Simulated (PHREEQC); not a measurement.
A made-up water analysis in mmol/kgw, 52 °C, pH 6.37, pe 0.4:

```csv
constituent,mmol/kgw
Na,2.9
K,0.243
Ca,1.74
Mg,0.769
Cl,1.17
S(6),1.26
Alkalinity (meq/kgw),4.59
Mn(2),0.024
Ba,0.00451
```

Valence states are taken as typed.

Model: ion-association model, phreeqc.dat, run in PHREEQC.

### Question
The ionic strength comes out as 0.0108 mol/kgw. What activity coefficients do Cl-, KSO4-, Ba+2, Mg+2, NaSO4- get?

### Answer
Cl- 0.89, KSO4- 0.90, Ba+2 0.64, Mg+2 0.65, NaSO4- 0.90.

No solid was allowed to form. Saturation is exceeded, for instance for Barite, Rhodochrosite; the values hold only as long as no solid forms. Away from 25 °C the constants follow the database's enthalpies or fits; those with neither stay at their 25 °C values.
